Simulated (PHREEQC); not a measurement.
2 g of hydrous ferric oxide (600 m²/g; 0.2 weak and 0.005 strong sites per Fe, Dzombak-Morel constants, diffuse double layer) in 1 kg of water with 0.001 mol/kgw of an inert sodium salt and 0.0078 mol NaAsO2 and 2.3e-05 mol PbCl2, at 25 °C; the pH is set by adding NaOH or the inert anion's acid. No oxygen is let in. The system is closed to CO2. Nothing may precipitate in this run.

Base run: PHREEQC, ion-association model, wateq4f.dat. Each further column changes one thing. The table gives As sorbed (%).

```json
[
 {"pH": "3", "base": "49.1", "no electrostatic term (-no_edl)": "5.1", "background salt from 0.001 to 0.0001 mol/kgw": "49.3", "oxide from 2 to 10 g/kgw": "99.4"},
 {"pH": "4", "base": "54.1", "no electrostatic term (-no_edl)": "25.1", "background salt from 0.001 to 0.0001 mol/kgw": "54.2", "oxide from 2 to 10 g/kgw": "99.9"},
 {"pH": "4.5", "base": "55.4", "no electrostatic term (-no_edl)": "38.4", "background salt from 0.001 to 0.0001 mol/kgw": "55.5", "oxide from 2 to 10 g/kgw": "99.9"},
 {"pH": "5.5", "base": "56.9", "no electrostatic term (-no_edl)": "54.0", "background salt from 0.001 to 0.0001 mol/kgw": "57.0", "oxide from 2 to 10 g/kgw": "100.0"},
 {"pH": "6.5", "base": "57.4", "no electrostatic term (-no_edl)": "57.1", "background salt from 0.001 to 0.0001 mol/kgw": "57.4", "oxide from 2 to 10 g/kgw": "100.0"},
 {"pH": "7.5", "base": "57.5", "no electrostatic term (-no_edl)": "57.5", "background salt from 0.001 to 0.0001 mol/kgw": "57.5", "oxide from 2 to 10 g/kgw": "100.0"},
 {"pH": "8", "base": "57.5", "no electrostatic term (-no_edl)": "57.5", "background salt from 0.001 to 0.0001 mol/kgw": "57.5", "oxide from 2 to 10 g/kgw": "100.0"},
 {"pH": "9", "base": "57.4", "no electrostatic term (-no_edl)": "57.4", "background salt from 0.001 to 0.0001 mol/kgw": "57.4", "oxide from 2 to 10 g/kgw": "99.9"}
]
```

The oxide is taken as insoluble; below pH 4 it would dissolve.
